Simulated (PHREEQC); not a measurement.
Acid mine or pickling water: an equilibrium model

A made-up water analysis in mg/L, 25 °C, pH 2.33, pe 12.1:

| constituent | mg/L |
|---|---|
| Na | 963 |
| K | 332 |
| Ca | 213 |
| Mg | 341 |
| Cl | 905 |
| S(6) as SO4 | 3580 |
| Si as SiO2 | 23.4 |
| N(5) as NO3 | 102 |

Valence states are taken as typed.

Computed with PHREEQC (ion-association model, phreeqc.dat).

Question: Give the saturation index SI = log(IAP/K) of Sylvite (KCl), SiO2(a) (SiO2), Halite (NaCl), Quartz (SiO2), Gypsum (CaSO4:2H2O), before anything precipitates. Which could form?

Answer: Sylvite -4.82; SiO2(a) -0.68; Halite -4.78; Quartz +0.59; Gypsum -0.40. Supersaturated: Quartz. (pH 2.33.)

A positive SI says that a solid can form, not how fast.
